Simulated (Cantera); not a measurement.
Input: 1 mol Si, a varied amount of H2O, 540 mol N2, at 4.73 Torr.

These are equilibrium values from Cantera (NASA tables, ideal gas, pure condensed phases), not measurements of a reactor. Candidate condensed phases: H2O, Si, SiO2, Si2N2O, Si3N4; 35 gas species. N2 is the only nitrogen source here; it is nearly inert below about 1500 K, so the nitride shown seldom forms there in practice. Mutual solubility and eutectic melting of coexisting phases are not modelled. The tables hold silica as quartz up to 1696 K and as liquid above; real silica turns to tridymite and cristobalite and melts near 1996 K. The numbers say what is thermodynamically allowed, not how fast it happens.

Problem. What condenses at these points (T in °C, n(H2O) in mol): (1427, 0.31); (1477, 0.95); (1527, 0.14); (1127, 0.72); (1177, 0.54); (1227, 0.41); (1077, 0.14); (1177, 0.14)?

Solution. 
```json
[
 {"T (°C)": "1427", "n(H2O) in mol": "0.31", "condensed phases": "Si3N4", "Si condensed (%)": "66.4"},
 {"T (°C)": "1477", "n(H2O) in mol": "0.95", "condensed phases": "gas only", "Si condensed (%)": "0.0"},
 {"T (°C)": "1527", "n(H2O) in mol": "0.14", "condensed phases": "Si", "Si condensed (%)": "54.2"},
 {"T (°C)": "1127", "n(H2O) in mol": "0.72", "condensed phases": "SiO2 + Si2N2O", "Si condensed (%)": "94.2"},
 {"T (°C)": "1177", "n(H2O) in mol": "0.54", "condensed phases": "Si2N2O", "Si condensed (%)": "92.0"},
 {"T (°C)": "1227", "n(H2O) in mol": "0.41", "condensed phases": "Si2N2O + Si3N4", "Si condensed (%)": "98.5"},
 {"T (°C)": "1077", "n(H2O) in mol": "0.14", "condensed phases": "Si2N2O + Si3N4", "Si condensed (%)": "100.0"},
 {"T (°C)": "1177", "n(H2O) in mol": "0.14", "condensed phases": "Si2N2O + Si3N4", "Si condensed (%)": "99.7"}
]
```
